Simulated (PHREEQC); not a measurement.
Part of a PHREEQC output (ion-association model, wateq4f.dat) (species under 1e-09 mol/kgw left out):

```
Initial solution 1.

-----------------------------Solution composition------------------------------

	Elements           Molality       Moles

	C(4)              1.500e-02   1.500e-02
	Cl                4.400e-05   4.400e-05
	N(-3)             2.600e-03   2.600e-03
	Tma               4.400e-05   4.400e-05

----------------------------Description of solution----------------------------

                                       pH  =   5.680      Charge balance
                                       pe  =   4.000
                        Activity of water  =   1.000
                 Ionic strength (mol/kgw)  =   2.646e-03
                       Mass of water (kg)  =   1.000e+00
                 Total alkalinity (eq/kg)  =   2.600e-03
                       Total CO2 (mol/kg)  =   1.500e-02
                       Temperature (°C)  =  20.00
                  Electrical balance (eq)  =   5.454e-15
 Percent error, 100*(Cat-|An|)/(Cat+|An|)  =   0.00
                               Iterations  =   7
                                  Total H  = 1.110254e+02
                                  Total O  = 5.553882e+01

----------------------------Distribution of species----------------------------

                                               Log       Log       Log    mole V
   Species          Molality    Activity  Molality  Activity     Gamma  cm³/mol

   H+              2.202e-06   2.090e-06    -5.657    -5.680    -0.023      0.00
   OH-             3.436e-09   3.247e-09    -8.464    -8.489    -0.025     (0)
   H2O             5.551e+01   9.997e-01     1.744    -0.000     0.000     18.05
C(4)          1.500e-02
   CO2             1.240e-02   1.241e-02    -1.907    -1.906     0.000     (0)
   HCO3-           2.602e-03   2.463e-03    -2.585    -2.609    -0.024     (0)
   CO3-2           6.180e-08   4.961e-08    -7.209    -7.304    -0.095     (0)
Cl            4.400e-05
   Cl-             4.400e-05   4.158e-05    -4.357    -4.381    -0.025     (0)
N(-3)         2.600e-03
   NH4+            2.600e-03   2.458e-03    -2.585    -2.609    -0.024     (0)
   NH3             4.677e-07   4.677e-07    -6.330    -6.330     0.000     (0)
Tma           4.400e-05
   Tma+            4.400e-05   4.160e-05    -4.357    -4.381    -0.024     (0)

------------------------------Saturation indices-------------------------------

  Phase               SI** log IAP   log K(293 K,   1 atm)

  CO2(g)           -0.50     -1.91   -1.41  CO2
  H2(g)           -19.36    -22.49   -3.13  H2
  H2O(g)           -1.64     -0.00    1.64  H2O
  NH3(g)           -8.20     -6.33    1.87  NH3
  O2(g)           -46.19    -49.05   -2.85  O2

**For a gas, SI = log10(fugacity). Fugacity = pressure * phi / 1 atm.
  For ideal gases, phi = 1.
```

Question: What share of the C does its main species hold, and what mean charge does dissolved C carry?

Answer: CO2 holds 83 % of the C; over all its species the charge per C is -0.17.

This is a speciation only: nothing precipitates in the calculation. (CH3)4N+ isn't in the database: it is added as a free cation with an ion size of 4 Å. Rows of some solids may be left out of the saturation table. The pe isn't typed and stays at its default of 4, so the indices of metals, sulfur and redox gases mean little.
